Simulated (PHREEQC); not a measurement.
## Spent oxide etchant: an equilibrium model

Make-up at 69 °C: 8 mmol/kgw NH4HF2, 0.155 mmol/kgw (NH4)2SiF6 and 55 mmol/kgw H3PO4. It is in equilibrium with CO2 at log p = -2 (atm). Otherwise closed; pH follows from the charge balance.

Equilibrium calculation in PHREEQC: ion-association model, phreeqc.dat.

- pH = 2.01
- ionic strength = 0.0195 mol/kgw
- specific conductance = 10000 µS/cm
- total alkalinity = -63.6 meq/kg

```json
[
 {"species": "H3PO4", "molality": "0.0364", "activity": "0.0366", "log γ": "0.002"},
 {"species": "H2PO4-", "molality": "0.0186", "activity": "0.0161", "log γ": "-0.062"},
 {"species": "HF", "molality": "0.0155", "activity": "0.0156", "log γ": "0.002"},
 {"species": "H+", "molality": "0.0111", "activity": "0.00978", "log γ": "-0.055"},
 {"species": "NH4+", "molality": "0.00831", "activity": "0.00708", "log γ": "-0.070"},
 {"species": "F-", "molality": "0.000528", "activity": "0.000452", "log γ": "-0.067"},
 {"species": "CO2", "molality": "0.000144", "activity": "0.000144", "log γ": "0.002"},
 {"species": "SiF6-2", "molality": "0.000134", "activity": "7.48e-5", "log γ": "-0.252"},
 {"species": "HF2-", "molality": "3.59e-5", "activity": "3.09e-5", "log γ": "-0.065"},
 {"species": "H4SiO4", "molality": "2.13e-5", "activity": "2.14e-5", "log γ": "0.002"},
 {"species": "HPO4-2", "molality": "2.26e-7", "activity": "1.27e-7", "log γ": "-0.252"},
 {"species": "HCO3-", "molality": "8.41e-9", "activity": "7.29e-9", "log γ": "-0.062"},
 {"species": "NH3", "molality": "6.06e-9", "activity": "6.09e-9", "log γ": "0.002"},
 {"species": "(CO2)2", "molality": "1.18e-9", "activity": "1.19e-9", "log γ": "0.002"}
]
```

Precipitation was switched off in this run. Constants without temperature data keep their 25 °C values here. SiF6-2 is the database's only silicon fluoride.
